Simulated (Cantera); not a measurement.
An isothermal, constant-pressure homogeneous reactor starts with 47.5 % CH4, 37.6 % CO2, 14.7 % H2, 0.157 % N2, at 1375 K and 1.01 bar.

Cantera simulation using GRI-Mech 3.0 (53 species, 325 reactions); the numbers are that mechanism's predictions, not measurements.

One state of this run: x CH4 = 0.470; x CO2 = 0.372; x H2 = 0.149; x C2H = 1.19e-12; x CO = 0.00264; x O = <1e-12; x CH3 = 3.43e-5. x: mole fraction; the columns are a selection and need not sum to one.

Q: Which value of t (s) does it belong to?
A. 0.504
B. 0.127
C. 7.97e-6
D. 0.000126

A: B, 0.127
